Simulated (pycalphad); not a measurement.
Phase fields of C-Si as a text map

Computed with pycalphad from the COST 507 light-alloy database (1999), at 1 atm. No gas phase is included, though pure Si would boil below 3027 °C. The database dates from 1999; later assessments differ in places, in temperatures and in the compounds included. Kinetics are ignored, which matters at the lower temperatures.

Columns run from 0.2 at.% Si, then 2 to 98 at.% in steps of 2, to 99.8 at.%; rows are temperatures in °C.

```
 3027 aaaaaaaaaaaaaaaaaaaaaaaaaaaaaaaaaaaaaabbbbbbbbbbbbb
 2934 aaaaaaaaaaaaaaaaaaaaaaaaaaaaaaaaaaaaaaaabbbbbbbbbbb
 2840 aaaaaaaaaaaaaaaaaaaaaaaaaaaaaaaaaaaaaaaaaabbbbbbbbb
 2747 ccccccccccccccccccccccccc?ddddddddddddddddddbbbbbbb
 2654 ccccccccccccccccccccccccc?ddddddddddddddddddddbbbbb
 2560 ccccccccccccccccccccccccc?ddddddddddddddddddddddbbb
 2467 ccccccccccccccccccccccccc?dddddddddddddddddddddddbb
 2374 ccccccccccccccccccccccccc?dddddddddddddddddddddddbb
 2280 ccccccccccccccccccccccccc?ddddddddddddddddddddddddb
 2187 ccccccccccccccccccccccccc?ddddddddddddddddddddddddb
 2094 ccccccccccccccccccccccccc?ddddddddddddddddddddddddb
 2000 ccccccccccccccccccccccccc?ddddddddddddddddddddddddb
 1907 ccccccccccccccccccccccccc?ddddddddddddddddddddddddd
 1814 ccccccccccccccccccccccccc?ddddddddddddddddddddddddd
 1720 ccccccccccccccccccccccccc?ddddddddddddddddddddddddd
 1627 ccccccccccccccccccccccccceddddddddddddddddddddddddd
 1534 ccccccccccccccccccccccccceddddddddddddddddddddddddd
 1440 ccccccccccccccccccccccccceddddddddddddddddddddddddd
 1347 cccccccccccccccccccccccccefffffffffffffffffffffffff
 1254 cccccccccccccccccccccccccefffffffffffffffffffffffff
 1160 cccccccccccccccccccccccccefffffffffffffffffffffffff
 1067 cccccccccccccccccccccccccefffffffffffffffffffffffff
  974 cccccccccccccccccccccccccefffffffffffffffffffffffff
  880 cccccccccccccccccccccccccefffffffffffffffffffffffff
  787 cccccccccccccccccccccccccefffffffffffffffffffffffff
  694 cccccccccccccccccccccccccefffffffffffffffffffffffff
  600 cccccccccccccccccccccccccefffffffffffffffffffffffff
  507 cccccccccccccccccccccccccefffffffffffffffffffffffff
  414 cccccccccccccccccccccccccefffffffffffffffffffffffff
  320 cccccccccccccccccccccccccefffffffffffffffffffffffff
  227 cccccccccccccccccccccccccefffffffffffffffffffffffff
```

Key: a = GRAPHITE + LIQUID; b = LIQUID; c = CSI + GRAPHITE; d = CSI + LIQUID; e = CSI; f = CSI + DIAMOND_A4.

Database names, with the compositions (at.%) that they take in these runs: CSI: C 50 Si 50. DIAMOND_A4 is diamond (Si).
